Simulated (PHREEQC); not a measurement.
Model water analysis in mg/L, 25 °C, pH 2.96, pe 9.2: Na 121; K 0.0888; Ca 135; Mg 64.8; Cl 165; S(6) as SO4 921; Zn 2.57; Ba 5.73; B 0.161.

Na is adjusted to close the charge balance.
Valence states are taken as typed.

Equilibrium calculation in PHREEQC: ion-association model, wateq4f.dat.

This is a speciation only: nothing precipitates in the calculation.

Q: Order these S species by the share of S that they hold, largest first: SO4-2, MgSO4, HSO4-, NaSO4-, CaSO4.

A: SO4-2 (74 %), CaSO4 (9.9 %), MgSO4 (8.9 %), HSO4- (4.9 %), NaSO4- (1.9 %)

The pH is 2.96 and the ionic strength 0.0309 mol/kgw. Saturation is exceeded, for instance for Barite; the values hold only as long as no solid forms. Species that the database lacks are ignored.
